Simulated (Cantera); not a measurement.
A perfectly stirred reactor is fed with 8.68 % C₂H₆, 19.2 % O₂, 72.1 % N₂, at 5.00 bar; it is adiabatic with a 375 K inlet, and is followed from long to short residence time, starting on the burning branch (τ in s: 0.05, 0.02, 0.0079, 0.0031, 0.0012, 0.00049, 0.0002, 7.8e-05, 3.1e-05).

Cantera simulation using GRI-Mech 3.0 (53 species, 325 reactions); the numbers are that mechanism's predictions, not measurements.

x: mole fraction; the columns are a selection and need not sum to one.

```tsv
τ (s)	T (K)	x C₂H₆	x O₂	x HCO	x CH₂O	x H₂O
0.050	1972	3.27e-6	0.000218	(withheld)	4.16e-6	0.146
0.020	1975	7.83e-6	0.000475	(withheld)	7.86e-6	0.148
0.0079	1975	1.83e-5	0.000995	(withheld)	1.45e-5	0.151
0.0031	1967	4.23e-5	0.00198	(withheld)	2.60e-5	0.153
0.0012	1947	9.95e-5	0.00385	(withheld)	4.56e-5	0.154
0.00049	1906	0.000240	0.00737	(withheld)	8.01e-5	0.153
0.00020	1791	0.000870	0.0179	(withheld)	0.000192	0.147
7.8e-5	375	0.0868	0.192	<1e-12	<1e-12	<1e-12
3.1e-5	375	0.0868	0.192	<1e-12	<1e-12	<1e-12
```

Task: Some entries are withheld; supply them.

Result: 
- 0.050, x HCO: 5.99e-8
- 0.020, x HCO: 8.52e-8
- 0.0079, x HCO: 1.42e-7
- 0.0031, x HCO: 2.71e-7
- 0.0012, x HCO: 5.74e-7
- 0.00049, x HCO: 1.24e-6
- 0.00020, x HCO: 3.02e-6
